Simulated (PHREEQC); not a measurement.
PHREEQC input (ion-association model, phreeqc.dat):

```
SOLUTION 1
  temp 10
  units mmol/kgw
  pH 7 charge
  Cl 0.13
  Na 0.13
END
USE solution 1
INCREMENTAL_REACTIONS true
KINETICS 1
  Quartz
    -formula SiO2
    -m0 0.094
    -parms 59 1.2
  -steps 125000 125000 125000 125000 125000 125000 125000 125000 125000 125000 125000 125000 125000 125000 125000 125000
  -cvode true
EQUILIBRIUM_PHASES 1
  Halite 0 0
  CO2(g) -0.5 10
  O2(g) -0.68 10
SELECTED_OUTPUT 1
  -reset false
  -pH true
  -pe true
  -ionic_strength true
  -water true
  -kinetic_reactants Quartz
  -totals C Cl Na Si C(-4) C(4)
  -molalities H+ Na+ H4SiO4 Cl- CO3-2 OH- O2 HCO3- CO2 (CO2)2
    NaOH NaCO3- NaHCO3 H3SiO4- H2SiO4-2
  -equilibrium_phases Halite
  -saturation_indices Quartz
PRINT
  -reset false
END
```

Selected output (columns that matter, 10 of 16 rows; time (s) added in front):

```
time (s)	Si	m_H4SiO4	si_Quartz	dk_Quartz
125000	2.4707e-09	2.4707e-09	-4.3939	-2.4707e-09
375000	7.4117e-09	7.4117e-09	-3.9168	-2.4705e-09
500000	9.8821e-09	9.8821e-09	-3.7919	-2.4704e-09
750000	1.4823e-08	1.4823e-08	-3.6158	-2.4702e-09
1e+06	1.9763e-08	1.9763e-08	-3.4909	-2.47e-09
1.125e+06	2.2232e-08	2.2232e-08	-3.4397	-2.4699e-09
1.375e+06	2.7172e-08	2.7172e-08	-3.3526	-2.4697e-09
1.625e+06	3.2111e-08	3.2111e-08	-3.2801	-2.4695e-09
1.75e+06	3.458e-08	3.458e-08	-3.2479	-2.4694e-09
2e+06	3.9519e-08	3.9519e-08	-3.1899	-2.4692e-09
```

At this temperature some constants are extrapolated from 25 °C, and those without enthalpy data are left unchanged.
